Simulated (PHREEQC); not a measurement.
0.16 g of hydrous ferric oxide (600 m²/g; 0.2 weak and 0.005 strong sites per Fe, Dzombak-Morel constants, diffuse double layer) in 1 kg of water with 0.3 mol/kgw of an inert sodium salt and 9.3e-05 mol/kgw CdCl2, at 25 °C; the pH is set by adding NaOH or the inert anion's acid. Oxygen is held at 0.21 atm. The system is closed to CO2. Precipitation was switched off in this run.

Base run: PHREEQC, ion-association model, wateq4f.dat. Each further column changes one thing. The table gives surface charge σ (C/m²).

```tsv
pH	base	background salt from 0.3 to 0.03 mol/kgw	oxide from 0.16 to 0.8 g/kgw
4	0.349	[?]	0.349
4.5	0.318	0.213	0.318
5	0.269	0.158	0.269
5.5	0.211	0.112	0.211
6	0.156	0.076	0.155
6.5	0.108	0.050	0.108
7	0.072	0.031	0.070
7.5	0.047	0.020	0.039
8	0.029	[?]	[?]
8.5	0.008	[?]	-0.016
9	-0.016	-0.006	-0.045
9.5	-0.044	-0.018	-0.079
10	-0.075	-0.034	-0.121
```

Q: Some entries are withheld; supply them.

A: 
- 4, background salt from 0.3 to 0.03 mol/kgw: 0.271
- 8, background salt from 0.3 to 0.03 mol/kgw: 0.013
- 8, oxide from 0.16 to 0.8 g/kgw: 0.011
- 8.5, background salt from 0.3 to 0.03 mol/kgw: 0.004
